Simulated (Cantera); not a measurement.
Source: NASA polynomial tables (part measured, part estimated), evaluated in Cantera. Values are per mole of reaction as written; species without (g) are pure solids or liquids, kept so even where they would boil at 1 bar.

Problem. Between 300 and 2748 K, where is each reaction favourable under standard conditions?
- SO2(g) + CO2(g) = SO3(g) + CO(g)
- 3 S2(g) + 6 COS(g) = 6 CS2(g) + 2 O3(g)
- SO2(g) + COS(g) = O3(g) + CS2(g)

Solution. 
- SO2(g) + CO2(g) = SO3(g) + CO(g): ΔG° is 186 kJ at 300 K and 201 kJ at 2748 K; it stays positive (K < 1). ΔH° is 183 kJ and ΔS° -6 J/K at 2748 K.
- 3 S2(g) + 6 COS(g) = 6 CS2(g) + 2 O3(g): ΔG° is 1481 kJ at 300 K and 1849 kJ at 2748 K; it stays positive (K < 1). ΔH° is 1479 kJ and ΔS° -134 J/K at 2748 K.
- SO2(g) + COS(g) = O3(g) + CS2(g): ΔG° is 695 kJ at 300 K and 685 kJ at 2748 K; it stays positive (K < 1). ΔH° is 716 kJ and ΔS° 11 J/K at 2748 K.
